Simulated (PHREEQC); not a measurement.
## Acid rinse or clean: an equilibrium model

A solution holds 0.0074 mol HBr, 0.044 mol FeCl3 and 0.037 mol CuCl2 per kg of water, at 20 °C. Closed to the air; pH follows from the charge balance.

The numbers come from PHREEQC with the ion-association model, phreeqc.dat.

Q: Give the saturation index SI = log(IAP/K) of Goethite (FeOOH), Fe(OH)3(a) (Fe(OH)3), before anything precipitates. Which could form?

A: Goethite +3.84; Fe(OH)3(a) -1.87. Supersaturated: Goethite. (pH 1.94.)

A positive SI says that a solid can form, not how fast.
